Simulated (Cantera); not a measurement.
Input: 1 mol CH3SiH3, 1.7 mol HCl, 1.3 mol H2, 0.023 mol C2H2.

Method: chemical equilibrium by Gibbs-energy minimisation in Cantera with the NASA 1993 tables (ideal gas, pure condensed phases). Candidate condensed phases: C, C6H6, C7H8, C8H18, Si, SiC; 109 gas species. The feed counts by its element totals alone. The tables' values for SiCl3 are old estimates. Kinetics and transport are ignored.

Stable condensed phases, one row left out:

```
T in °C \ P in Pa
            100    270    720   1900   5200  14000  37000 100000
   2052       A      B      B      B      B      B      B      B
   1902       B      B      B      B      B      B      B      B
   1752       B      B      B      B      B      B      B      B
   1602       B      B      B      B      B      B      B      B
   1452       B      B      B      B      B      B      B      B
   1302       B      B      B      B      B      B      B      B
   1152       B      B      B      B      B      B      B      B
   1002       B      B      B      B      B      B      B      B
    702       B      B      B      B      B      B      B      C
```

A: C; B: C + SiC; C: SiC.

Task: Give the row for 852 °C.

Result: 100: C + SiC; 270: C + SiC; 720: C + SiC; 1900: C + SiC; 5200: C + SiC; 14000: C + SiC; 37000: C + SiC; 100000: C + SiC.
